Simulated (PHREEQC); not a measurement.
PHREEQC input (ion-association model, phreeqc.dat):

```
SOLUTION 1
  temp 25
  units mol/kgw
  pH 7 charge
  N(5) 0.088
  Cl 0.046
  Na 0.024
  Mg 0.011
END
```

Output:

```
Initial solution 1.

-----------------------------Solution composition------------------------------

	Elements           Molality       Moles

	Cl                4.600e-02   4.600e-02
	Mg                1.100e-02   1.100e-02
	N(5)              8.800e-02   8.800e-02
	Na                2.400e-02   2.400e-02

----------------------------Description of solution----------------------------

                                       pH  =   1.147      Charge balance
                                       pe  =   4.000
    Specific Conductance (µS/cm,  25°C)  = 34610
                        Density (g/cm³)  =   1.00180
                               Volume (L)  =   1.00618
                        Activity of water  =   0.996
                 Ionic strength (mol/kgw)  =   1.450e-01
                       Mass of water (kg)  =   1.000e+00
                 Total alkalinity (eq/kg)  =  -8.800e-02
                       Temperature (°C)  =  25.00
                  Electrical balance (eq)  =   5.757e-14
 Percent error, 100*(Cat-|An|)/(Cat+|An|)  =   0.00
                               Iterations  =   7
                                  Total H  = 1.111004e+02
                                  Total O  = 5.577022e+01

----------------------------Distribution of species----------------------------

                                               Log       Log       Log    mole V
   Species          Molality    Activity  Molality  Activity     Gamma  cm³/mol

   H+              8.800e-02   7.131e-02    -1.056    -1.147    -0.091      0.00
   OH-             1.929e-13   1.413e-13   -12.715   -12.850    -0.135     -3.62
   H2O             5.551e+01   9.956e-01     1.744    -0.002     0.000     18.07
Cl            4.600e-02
   Cl-             4.600e-02   3.401e-02    -1.337    -1.468    -0.131     18.40
H(0)          6.963e-14
   H2              3.481e-14   3.600e-14   -13.458   -13.444     0.014     28.61
Mg            1.100e-02
   Mg+2            1.100e-02   4.075e-03    -1.959    -2.390    -0.431    -21.03
   MgOH+           2.644e-13   2.066e-13   -12.578   -12.685    -0.107     (0)
N(5)          8.800e-02
   NO3-            8.800e-02   6.357e-02    -1.056    -1.197    -0.141     29.83
Na            2.400e-02
   Na+             2.400e-02   1.834e-02    -1.620    -1.736    -0.117     -1.01
   NaOH            2.507e-25   2.593e-25   -24.601   -24.586     0.014     (0)
O(0)          0.000e+00
   O2              0.000e+00   0.000e+00   -65.511   -65.496     0.014     30.40

------------------------------Saturation indices-------------------------------

  Phase               SI** log IAP   log K(298 K,   1 atm)

  H2(g)           -10.34    -13.44   -3.10  H2
  H2O(g)           -1.50     -0.00    1.50  H2O
  Halite           -4.77     -3.20    1.57  NaCl
  O2(g)           -62.60    -65.50   -2.89  O2

**For a gas, SI = log10(fugacity). Fugacity = pressure * phi / 1 atm.
  For ideal gases, phi = 1.
```

No solid was allowed to form. Complexes and solids missing from the database can't appear. Rows of some solids may be left out of the saturation table. The pe isn't typed and stays at its default of 4, so the indices of metals, sulfur and redox gases mean little.
